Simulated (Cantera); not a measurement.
Charge: 1 mol C2H2, 0.24 mol O2, 0.38 mol N2, held at 900 K and 13.3 mbar.

These are equilibrium values from Cantera (NASA tables, ideal gas, pure condensed phases), not measurements of a reactor. Candidate condensed phases: C, C6H6, C7H8, C8H18, H2O; 136 gas species. Rates play no part.

Base state: H2 0.536, CO 0.247, N2 0.206, CO2 0.00455, H2O 0.00429, CH4 0.00120 (mole fractions); condensed: C(graphite).

Q: What changes in the equilibrium state with this change: O2 from 0.24 to 1.1 mol?

A: 
```tsv
species	before	after
CO	0.247	0.543
H2	0.536	0.285
N2	0.206	0.112
CO2	0.00455	0.0483
H2O	0.00429	0.0110
CH4	0.00120	0.000153
C(graphite), mol	1.53	0
```

Q: What changes in the equilibrium state with this change: pressure from 13.3 mbar to 0.110 bar?

A: 
```tsv
species	before	after
H2	0.536	0.524
N2	0.206	0.217
CO	0.247	0.198
H2O	0.00429	0.0277
CO2	0.00455	0.0241
NH3	2.88e-6	2.35e-5
CH4	0.00120	0.00942
C(graphite), mol	1.53	1.59
```
